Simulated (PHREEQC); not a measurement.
A made-up water analysis in mmol/kgw, 25 °C, pH 2.01, pe 11.8: Na 0.794; K 1.58; Ca 4.57; Mg 1.54; Cl 5.56; S(6) 14.5; Sr 0.11; Ba 0.00331; Cu(2) 0.00225; Fe(3) 0.0276.

Valence states are taken as typed.

The numbers come from PHREEQC with the ion-association model, phreeqc.dat.

This is a speciation only: nothing precipitates in the calculation.

Problem. Order these Cu species by the share of Cu that they hold, largest first: CuSO4, CuCl+, Cu+2.

Solution. Cu+2 (70 %), CuSO4 (30 %), CuCl+ (0.54 %)

The pH is 2.01 and the ionic strength 0.0368 mol/kgw. Examples of supersaturated solids here: Barite, Hematite (slow to form). Others may be too.
